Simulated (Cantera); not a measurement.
**HMDSO + N₂O (silicon oxide and oxynitride deposition)**

A closed system holds: 1 mol HMDSO, a varied amount of N₂O, equilibrated at 0.270 bar.

These are equilibrium values from Cantera (NASA tables, ideal gas, pure condensed phases), not measurements of a reactor. Candidate condensed phases: C, C₆H₆, C₇H₈, C₈H₁₈, H₂O, Si, SiC, SiO₂, Si₂N₂O, Si₃N₄; 151 gas species. The feed counts by its element totals alone. Mutual solubility and eutectic melting of coexisting phases are not modelled. The tables hold silica as quartz up to 1696 K and as liquid above; real silica turns to tridymite and cristobalite and melts near 1996 K. Kinetics and transport are ignored.

Question: Map the stable condensed phases over T = 800, 900, 1000, 1100, 1200, 1300, 1400, 1500, 1600, 1700, 1800 K and n(N₂O) in mol = 0.2, 0.3, 0.45, 0.68, 1, 1.5, 2.2, 3.3, 5, 7.4, 11, 16, 25.

Answer: 
```
T in K \ n(N₂O) in mol
          0.2  0.3 0.45 0.68    1  1.5  2.2  3.3    5  7.4   11   16   25
   1800     A    A    A    A    A    A    A    B    B    C    D    D    D
   1700     A    A    A    A    A    E    E    F    F    C    D    D    D
   1600     E    E    E    E    E    F    F    F    F    C    D    D    D
   1500     G    G    G    G    H    F    F    F    F    C    D    D    D
   1400     G    G    G    G    H    F    F    H    H    H    D    D    D
   1300     G    G    G    G    H    H    H    H    I    I    D    D    D
   1200     G    G    G    G    H    H    H    I    I    I    D    D    D
   1100     G    G    G    G    H    H    H    I    I    I    D    D    D
   1000     G    G    G    G    H    H    H    I    I    I    D    D    D
    900     G    G    G    G    H    H    H    I    I    I    D    D    D
    800     G    G    G    G    H    H    H    I    I    I    I    D    D
```
A: C + SiC; B: SiC + Si₂N₂O; C: SiO₂ + Si₂N₂O; D: SiO₂; E: C + SiC + Si₂N₂O; F: C + Si₂N₂O; G: C + SiC + SiO₂ + Si₂N₂O; H: C + SiO₂ + Si₂N₂O; I: C + SiO₂.
